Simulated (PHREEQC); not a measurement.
# Sulfide liquor: speciation

Consider water at 20 °C with 0.0022 mol/kgw Na2S, 0.0069 mol/kgw NaCl and 1.5e-05 mol/kgw NaAsO2. Closed to the air; pH follows from the charge balance.

The numbers come from PHREEQC with the ion-association model, wateq4f.dat.

This is a speciation only: nothing precipitates in the calculation.

Problem. Estimate the pH, ionic strength.

Solution. pH 11.45; ionic strength 0.0114 mol/kgw.

Problem. In which forms is As present?

Solution. H2AsO3- 92 %, AsS(OH)(HS)- 7.8 % of the As.

The polysulfide entries of wateq4f.dat were taken out for this run.
